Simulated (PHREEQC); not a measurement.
2.2 mol of Pyrite (FeS2) reacts with 1 kg of water at 25 °C by the database's rate law, with log area 0.4 (m² per mol), exponents 0.67, 0.5 (O2) and -0.11 (H+). O2 is buffered at 0.21 atm. The system is closed to CO2. The run lets Fe(OH)3(a) precipitate or redissolve, and no other solid.

The series has 16 steps of time (s), from 62500 to 1000000.

Equilibrium calculation in PHREEQC: ion-association model, phreeqc.dat.

Which solids form, in which order, and at which step of the series does each first stand?

Fe(OH)3(a) from the start (pH 3.59), last present at time = 125000 s.

Complexes and solids missing from the database can't appear.
